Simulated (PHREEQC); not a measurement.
Part of a PHREEQC output (Pitzer model, pitzer.dat) (species under 1e-09 mol/kgw left out):

```
Initial solution 1.

-----------------------------Solution composition------------------------------

	Elements           Molality       Moles

	C(4)              2.000e-03   2.000e-03
	Cl                4.456e-02   4.456e-02
	Mg                2.200e-02   2.200e-02
	Na                2.560e-03   2.560e-03

----------------------------Description of solution----------------------------

                                       pH  =   7.802      Charge balance
                                       pe  =   4.000
    Specific Conductance (µS/cm,  25°C)  = 4785
                        Density (g/cm³)  =   0.99894
                               Volume (L)  =   1.00336
                        Activity of water  =   0.999
                 Ionic strength (mol/kgw)  =   6.847e-02
                       Mass of water (kg)  =   1.000e+00
                 Total alkalinity (eq/kg)  =   2.000e-03
                       Total CO2 (mol/kg)  =   2.000e-03
                       Temperature (°C)  =  25.00
                  Electrical balance (eq)  =  -7.318e-14
 Percent error, 100*(Cat-|An|)/(Cat+|An|)  =  -0.00
                               Iterations  =  11
                         Gamma iterations  =   3
                      Osmotic coefficient  =   0.88779
                         Density of water  =   0.99704
                                  Total H  = 1.110143e+02
                                  Total O  = 5.551217e+01

----------------------------Distribution of species----------------------------

                                                    MacInnes  MacInnes
                                MacInnes       Log       Log       Log    mole V
   Species          Molality    Activity  Molality  Activity     Gamma  cm³/mol

   OH-             8.670e-07   6.412e-07    -6.062    -6.193    -0.131     -3.82
   H+              1.929e-08   1.577e-08    -7.715    -7.802    -0.088      0.00
   H2O             5.551e+01   9.989e-01     1.744    -0.000     0.000     18.07
C(4)          2.000e-03
   HCO3-           1.901e-03   1.472e-03    -2.721    -2.832    -0.111     25.08
   CO2             5.059e-05   5.100e-05    -4.296    -4.292     0.003     34.43
   MgCO3           3.505e-05   3.505e-05    -4.455    -4.455     0.000    -17.09
   CO3-2           1.359e-05   4.274e-06    -4.867    -5.369    -0.502     -2.85
Cl            4.456e-02
   Cl-             4.456e-02   3.540e-02    -1.351    -1.451    -0.100     18.29
Mg            2.200e-02
   Mg+2            2.196e-02   9.678e-03    -1.658    -2.014    -0.356    -21.24
   MgCO3           3.505e-05   3.505e-05    -4.455    -4.455     0.000    -17.09
   MgOH+           1.100e-06   9.518e-07    -5.959    -6.021    -0.063     (0)
Na            2.560e-03
   Na+             2.560e-03   2.079e-03    -2.592    -2.682    -0.090     -1.16

------------------------------Saturation indices-------------------------------

  Phase               SI** log IAP   log K(298 K,   1 atm)

  Bischofite       -9.51     -4.92    4.59  MgCl2:6H2O
  Brucite          -3.52    -14.40  -10.88  Mg(OH)2
  CO2(g)           -2.82     -4.29   -1.47  CO2
  H2O(g)           -1.50     -0.00    1.50  H2O
  Halite           -5.71     -4.13    1.58  NaCl
  Magnesite         0.45     -7.38   -7.83  MgCO3
  MgCl2_2H2O      -19.47     -4.92   14.56  MgCl2:2H2O
  MgCl2_4H2O      -11.90     -4.92    6.98  MgCl2:4H2O
  Nahcolite        -5.11    -15.85  -10.74  NaHCO3
  Natron           -9.91    -10.74   -0.82  Na2CO3:10H2O
  Trona           -15.20    -26.59  -11.38  Na3H(CO3)2:2H2O

**For a gas, SI = log10(fugacity). Fugacity = pressure * phi / 1 atm.
  For ideal gases, phi = 1.
```

Q: What share of the C does its main species hold, and what mean charge does dissolved C carry?

A: HCO3- holds 95 % of the C; over all its species the charge per C is -0.96.

This is a speciation only: nothing precipitates in the calculation. The solution is supersaturated, for example in Magnesite (slow to form), so a real one may precipitate; this is no full list. Species that the database lacks are ignored. Rows of some solids may be left out of the saturation table. The pe isn't typed and stays at its default of 4, so the indices of metals, sulfur and redox gases mean little.
